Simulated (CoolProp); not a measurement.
Vapour-liquid equilibrium of R134a (1) + CF3OCH3 (HFE-143m) (2) at 0.656 MPa; x and y are mole fractions of (1).

Model: multi-fluid Helmholtz-energy mixture model, Tillner-Roth 1994 and Akasaka 2012; pair parameters Bell 2016, in CoolProp.

### Question
Give the bubble temperature and the first vapour's composition at x = 0.05, 0.55, 0.85. Is there an azeotrope?

### Answer
x = 0.05: 302.4 K, y = 0.059; x = 0.55: 299.3 K, y = 0.578; x = 0.85: 298.2 K, y = 0.861. No azeotrope shows between x = 0.05 and 0.95.

Pair parameters are fitted to limited data, so mixtures are less certain than the pure fluids.
